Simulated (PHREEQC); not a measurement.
PHREEQC input (Pitzer model, pitzer.dat):

```
SOLUTION 1
  temp 20
  units mol/kgw
  pH 7 charge
  S(6) 3
  Cl 2.5
  K 2.5
END
```

Output (species under 1e-12 mol/kgw left out):

```
Initial solution 1.

-----------------------------Solution composition------------------------------

	Elements           Molality       Moles

	Cl                2.500e+00   2.500e+00
	K                 2.500e+00   2.500e+00
	S(6)              3.000e+00   3.000e+00

----------------------------Description of solution----------------------------

                                       pH  =  -1.374      Charge balance
                                       pe  =   4.000
    Specific Conductance (µS/cm,  20°C)  = 485687
                        Density (g/cm³)  =   1.22900
                               Volume (L)  =   1.20474
                        Activity of water  =   0.764
                 Ionic strength (mol/kgw)  =   5.714e+00
                       Mass of water (kg)  =   1.000e+00
                 Total alkalinity (eq/kg)  =  -6.000e+00
                       Temperature (°C)  =  20.00
                  Electrical balance (eq)  =  -4.372e-10
 Percent error, 100*(Cat-|An|)/(Cat+|An|)  =  -0.00
                               Iterations  =  22
                         Gamma iterations  =   6
                      Osmotic coefficient  =   1.34348
                         Density of water  =   0.99820
                                  Total H  = 1.170124e+02
                                  Total O  = 6.750622e+01

----------------------------Distribution of species----------------------------

                                                    MacInnes  MacInnes
                                MacInnes       Log       Log       Log    mole V
   Species          Molality    Activity  Molality  Activity     Gamma  cm³/mol

   H+              3.107e+00   2.368e+01     0.492     1.374     0.882      0.00
   H2O             5.551e+01   7.643e-01     1.744    -0.117     0.000     18.05
Cl            2.500e+00
   Cl-             2.500e+00   1.496e+00     0.398     0.175    -0.223     19.91
K             2.500e+00
   K+              2.500e+00   1.984e+00     0.398     0.298    -0.100     11.99
S(6)          3.000e+00
   HSO4-           2.893e+00   1.577e+00     0.461     0.198    -0.264     41.63
   SO4-2           1.069e-01   8.023e-04    -0.971    -3.096    -2.125     25.62

------------------------------Saturation indices-------------------------------

  Phase               SI** log IAP   log K(293 K,   1 atm)

  Arcanite         -0.55     -2.50   -1.95  K2SO4
  H2O(g)           -1.75     -0.12    1.63  H2O
  Misenite         -0.24    -11.04  -10.81  K8H6(SO4)7
  Sylvite          -0.37      0.47    0.84  KCl

**For a gas, SI = log10(fugacity). Fugacity = pressure * phi / 1 atm.
  For ideal gases, phi = 1.
```

No solid was allowed to form. In brines, pH and single-ion activities rest on the MacInnes convention. Rows of some solids may be left out of the saturation table. The pe isn't typed and stays at its default of 4, so the indices of metals, sulfur and redox gases mean little.
